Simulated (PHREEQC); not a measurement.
Consider water at 25 °C with 0.0023 mol NaH2PO4, 0.00094 mol Na2CO3 and 0.00051 mol HCl per kg of water. Closed to the air; pH follows from the charge balance.

Equilibrium calculation in PHREEQC: ion-association model, wateq4f.dat.

Precipitation was switched off in this run.

### Question
Predict the pH, ionic strength.

### Answer
pH 6.74; ionic strength 0.00486 mol/kgw.

### Question
In which forms is C present?

### Answer
HCO3- 72 %, CO2 28 % of the C.

H3PO4, which wateq4f.dat lacks, is added to it with the constant of phreeqc.dat.
